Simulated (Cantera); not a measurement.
A closed system holds: 1 mol SiO2, 0.49 mol CH4, 0.49 mol N2, 0.39 mol C, held at 0.100 bar.

Cantera equilibrium calculation (NASA polynomials, part measured and part estimated; ideal gas, pure solids and liquids). Candidate condensed phases: C, C6H6, C7H8, C8H18, H2O, Si, SiC, SiO2, Si2N2O, Si3N4; 151 gas species. N2 is the only nitrogen source here; it is nearly inert below about 1500 K, so the nitride shown seldom forms there in practice. Mutual solubility and eutectic melting of coexisting phases are not modelled. The tables hold silica as quartz up to 1696 K and as liquid above; real silica turns to tridymite and cristobalite and melts near 1996 K. Kinetics and transport are ignored.

Which condensed phases are stable at each of these points (T (K)): 1450, 1600, 1750, 1900, 2050, 2200, 2350, 2500?


```json
[
 {"T (K)": "1450", "condensed phases": "SiO2(β-quartz) + Si2N2O(s)", "Si condensed (%)": "100.0"},
 {"T (K)": "1600", "condensed phases": "SiO2(β-quartz) + Si2N2O(s)", "Si condensed (%)": "99.7"},
 {"T (K)": "1750", "condensed phases": "SiO2(condensed) + Si2N2O(s)", "Si condensed (%)": "93.3"},
 {"T (K)": "1900", "condensed phases": "SiO2(condensed)", "Si condensed (%)": "11.9"},
 {"T (K)": "2050", "condensed phases": "SiO2(l)", "Si condensed (%)": "11.3"},
 {"T (K)": "2200", "condensed phases": "SiO2(l)", "Si condensed (%)": "7.3"},
 {"T (K)": "2350", "condensed phases": "gas only", "Si condensed (%)": "0.0"},
 {"T (K)": "2500", "condensed phases": "gas only", "Si condensed (%)": "0.0"}
]
```

From 1450 K to 1600 K the condensed part is SiO2(β-quartz) + Si2N2O(s). At 1750 K the condensed part is SiO2(condensed) + Si2N2O(s). At 1900 K the condensed part is SiO2(condensed). From 2050 K to 2200 K the condensed part is SiO2(l). From 2350 K to 2500 K nothing is condensed.
